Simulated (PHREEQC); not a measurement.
Model water analysis in mg/L, 25 °C, pH 6.85, pe 10.1:

```json
[
 {"constituent": "Na", "mg/L": "184"},
 {"constituent": "K", "mg/L": "14.3"},
 {"constituent": "Ca", "mg/L": "58.4"},
 {"constituent": "Mg", "mg/L": "2.22"},
 {"constituent": "Cl", "mg/L": "100"},
 {"constituent": "S(6) as SO4", "mg/L": "228"},
 {"constituent": "Alkalinity as HCO3", "mg/L": "264"},
 {"constituent": "Cd", "mg/L": "2.42"},
 {"constituent": "Si as SiO2", "mg/L": "1.36"},
 {"constituent": "N(5) as NO3", "mg/L": "21.6"}
]
```

Valence states are taken as typed.

The numbers come from PHREEQC with the ion-association model, wateq4f.dat.

Task: Give the saturation index SI = log(IAP/K) of CdOHCl (CdOHCl), Cd(OH)2 (Cd(OH)2), Nahcolite (NaHCO3), before anything precipitates. Which could form?

Result: CdOHCl -4.32; Cd(OH)2 -5.00; Nahcolite -4.03. All of them are undersaturated. (pH 6.85.)
